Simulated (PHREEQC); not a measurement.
PHREEQC input (ion-association model, wateq4f.dat):

```
SOLUTION_SPECIES
  PO4-3 + 3H+ = H3PO4  # constants of phreeqc.dat
    -log_k 21.721
    -delta_h -10.1 kJ
SOLUTION 1
  temp 25
  units mmol/kgw
  pH 7 charge
  I 17
  Zn 8.5
  P 12
END
```

Output (species under 1e-10 mol/kgw left out):

```
Initial solution 1.

-----------------------------Solution composition------------------------------

	Elements           Molality       Moles

	I                 1.700e-02   1.700e-02
	P                 1.200e-02   1.200e-02
	Zn                8.500e-03   8.500e-03

----------------------------Description of solution----------------------------

                                       pH  =   2.223      Charge balance
                                       pe  =   4.000
                        Activity of water  =   0.999
                 Ionic strength (mol/kgw)  =   3.237e-02
                       Mass of water (kg)  =   1.000e+00
                 Total alkalinity (eq/kg)  =  -1.200e-02
                       Temperature (°C)  =  25.00
                  Electrical balance (eq)  =  -1.658e-17
 Percent error, 100*(Cat-|An|)/(Cat+|An|)  =  -0.00
                               Iterations  =   9
                                  Total H  = 1.110484e+02
                                  Total O  = 5.555422e+01

----------------------------Distribution of species----------------------------

                                               Log       Log       Log    mole V
   Species          Molality    Activity  Molality  Activity     Gamma  cm³/mol

   H+              6.874e-03   5.989e-03    -2.163    -2.223    -0.060      0.00
   H2O             5.551e+01   9.992e-01     1.744    -0.000     0.000     18.07
I             1.700e-02
   I-              1.700e-02   1.438e-02    -1.770    -1.842    -0.073     (0)
   ZnI+            9.525e-08   8.055e-08    -7.021    -7.094    -0.073     (0)
   ZnI2            1.907e-08   1.922e-08    -7.720    -7.716     0.003     (0)
P             1.200e-02
   H2PO4-          6.874e-03   5.857e-03    -2.163    -2.232    -0.070     (0)
   H3PO4           5.126e-03   5.164e-03    -2.290    -2.287     0.003     (0)
   HPO4-2          1.166e-07   6.072e-08    -6.933    -7.217    -0.283     (0)
Zn            8.500e-03
   Zn+2            8.500e-03   4.554e-03    -2.071    -2.342    -0.271     (0)
   ZnI+            9.525e-08   8.055e-08    -7.021    -7.094    -0.073     (0)
   ZnI2            1.907e-08   1.922e-08    -7.720    -7.716     0.003     (0)
   ZnOH+           9.854e-10   8.333e-10    -9.006    -9.079    -0.073     (0)

------------------------------Saturation indices-------------------------------

  Phase               SI** log IAP   log K(298 K,   1 atm)

  H2(g)           -12.45    -15.60   -3.15  H2
  H2O(g)           -1.51     -0.00    1.51  H2O
  O2(g)           -58.30    -61.19   -2.89  O2
  Zincite(c)       -9.04      2.10   11.14  ZnO
  Zn(OH)2-a       -10.35      2.10   12.45  Zn(OH)2
  Zn(OH)2-b        -9.65      2.10   11.75  Zn(OH)2
  Zn(OH)2-c       -10.10      2.10   12.20  Zn(OH)2
  Zn(OH)2-e        -9.40      2.10   11.50  Zn(OH)2
  Zn(OH)2-g        -9.61      2.10   11.71  Zn(OH)2
  Zn3(PO4)2:4w     -9.67    -41.71  -32.04  Zn3(PO4)2:4H2O
  ZnMetal         -36.10    -10.34   25.76  Zn
  ZnO(a)           -9.21      2.10   11.31  ZnO

**For a gas, SI = log10(fugacity). Fugacity = pressure * phi / 1 atm.
  For ideal gases, phi = 1.
```

Precipitation was switched off in this run. H3PO4, which wateq4f.dat lacks, is added to it with the constant of phreeqc.dat. The database has no phosphate complexes of Zn. Rows of some solids may be left out of the saturation table. The pe isn't typed and stays at its default of 4, so the indices of metals, sulfur and redox gases mean little.
